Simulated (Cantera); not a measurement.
Input: 1 mol SiC, a varied amount of CO2, 63 mol N2, equilibrated at 1625 °C and 20.0 mbar.

Equilibrium computed with Cantera from the NASA thermochemical tables; the gas is ideal and each condensed phase is pure. Candidate condensed phases: C, Si, SiC, SiO2, Si2N2O, Si3N4; 34 gas species. The numbers say what is thermodynamically allowed, not how fast it happens.

log p: log10 of the partial pressure in bar; n: condensed amount in mol.

```csv
n(CO2) (mol),log p N2,log p CO,log p SiO,log p Si,n SiC(s)
0.021,-1.70,-4.95,-5.68,-5.64,0.985
0.029,-1.70,(withheld),(withheld),-5.61,0.981
0.04,-1.70,-4.69,-5.31,-5.58,0.975
0.055,-1.70,-4.56,-5.14,-5.57,0.968
0.075,-1.70,-4.43,-4.99,-5.55,0.957
0.1,-1.70,-4.31,-4.85,-5.54,0.945
0.14,-1.70,-4.17,-4.69,-5.53,0.925
0.19,-1.70,-4.04,-4.55,-5.53,0.900
0.26,-1.70,-3.91,-4.41,-5.53,0.865
0.36,-1.70,-3.77,-4.26,-5.52,0.815
0.49,-1.71,(withheld),(withheld),-5.52,(withheld)
0.67,-1.71,-3.50,-3.99,-5.52,0.659
```

Fill in the missing entries.


- 0.49, log p CO: -3.64
- 0.49, log p SiO: -4.13
- 0.49, n SiC(s): 0.749
- 0.029, log p CO: -4.82
- 0.029, log p SiO: -5.49
